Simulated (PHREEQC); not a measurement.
Part of a PHREEQC output (ion-association model, phreeqc.dat) (species under 1e-09 mol/kgw left out):

```
Initial solution 1.

-----------------------------Solution composition------------------------------

	Elements           Molality       Moles

	Cu(2)             7.000e-04   7.000e-04
	K                 1.500e-02   1.500e-02
	N(5)              1.882e-02   1.882e-02
	Pb                1.210e-03   1.210e-03

----------------------------Description of solution----------------------------

                                       pH  =   5.312      Charge balance
                                       pe  =   4.000
    Specific Conductance (µS/cm,  20°C)  = 2150
                        Density (g/cm³)  =   1.02165
                               Volume (L)  =   0.98081
                        Activity of water  =   0.999
                 Ionic strength (mol/kgw)  =   2.028e-02
                       Mass of water (kg)  =   1.000e+00
                 Total alkalinity (eq/kg)  =   1.022e-13
                       Temperature (°C)  =  20.00
                           Pressure (atm)  = 500.00
                  Electrical balance (eq)  =   2.707e-13
 Percent error, 100*(Cat-|An|)/(Cat+|An|)  =   0.00
                               Iterations  =   9
                                  Total H  = 1.110124e+02
                                  Total O  = 5.556268e+01

----------------------------Distribution of species----------------------------

                                               Log       Log       Log    mole V
   Species          Molality    Activity  Molality  Activity     Gamma  cm³/mol

   H+              5.469e-06   4.879e-06    -5.262    -5.312    -0.050      0.00
   OH-             2.422e-09   2.107e-09    -8.616    -8.676    -0.061     -1.98
   H2O             5.551e+01   9.994e-01     1.744    -0.000     0.000     17.66
Cu(2)         7.000e-04
   Cu+2            6.981e-04   4.206e-04    -3.156    -3.376    -0.220    -22.19
   CuOH+           8.992e-07   7.844e-07    -6.046    -6.105    -0.059     (0)
   Cu(OH)2         4.820e-07   4.842e-07    -6.317    -6.315     0.002     (0)
   Cu2(OH)2+2      2.788e-07   1.625e-07    -6.555    -6.789    -0.234     (0)
K             1.500e-02
   K+              1.500e-02   1.306e-02    -1.824    -1.884    -0.060     10.42
N(5)          1.882e-02
   NO3-            1.860e-02   1.613e-02    -1.731    -1.792    -0.062     28.61
   PbNO3+          2.218e-04   1.938e-04    -3.654    -3.713    -0.059     (0)
Pb            1.210e-03
   Pb+2            9.851e-04   5.742e-04    -3.007    -3.241    -0.234    -11.91
   PbNO3+          2.218e-04   1.938e-04    -3.654    -3.713    -0.059     (0)
   PbOH+           2.957e-06   2.584e-06    -5.529    -5.588    -0.059     (0)
   Pb2OH+3         8.741e-08   2.595e-08    -7.058    -7.586    -0.527     (0)

------------------------------Saturation indices-------------------------------

  Phase               SI** log IAP   log K(293 K, 500 atm)

  H2(g)           -18.66    -22.01   -3.34  H2
  H2O(g)           -1.47     -0.00    1.47  H2O
  O2(g)           -47.35    -50.47   -3.12  O2
  Pb(OH)2          -0.73      7.38    8.11  Pb(OH)2

**For a gas, SI = log10(fugacity). Fugacity = pressure * phi / 1 atm.
  For ideal gases, phi = 1.
```

Task: What share of the N does its main species hold, and what mean charge does dissolved N carry?

Result: NO3- holds 99 % of the N; over all its species the charge per N is -0.98.

Precipitation was switched off in this run. Under pressure, the constants of complexes without a molar volume in the database are unreliable. Rows of some solids may be left out of the saturation table. The pe isn't typed and stays at its default of 4, so the indices of metals, sulfur and redox gases mean little. Solids without a molar volume get a wrong pressure term in the table.
